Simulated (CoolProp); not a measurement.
A single-stage vapour-compression cycle with the fluid: evaporating at 221.15 K (dew point), condensing at 289.15 K (bubble point), superheat 5 K, subcooling 5 K, compressor efficiency 0.65, no pressure losses. The same conditions are run with several fluids, on thermodynamics alone (safety and materials aside).

Computed with CoolProp (reference Helmholtz-energy equation of state of each fluid (R507A: Lemmon 2003; R134a: Tillner-Roth 1994; CHF3 (R23): Penoncello 2003; R227EA: Lemmon 2016; hydrogen sulfide: Lemmon 2006)). Blends and air are pseudo-pure fits.

```csv
fluid,cooling COP,pressure ratio,discharge temperature (K),refrigerating effect (kJ/kg),volumetric capacity (kJ/m³)
R507A,1.52,12.9,333.9,121,516
R134a,1.62,19.3,349.5,155,224
CHF3 (R23),1.28,8.55,372.3,120,2180
R227EA,1.47,21.4,306.6,81.8,120
hydrogen sulfide,1.57,10.6,486.6,412,1170
```
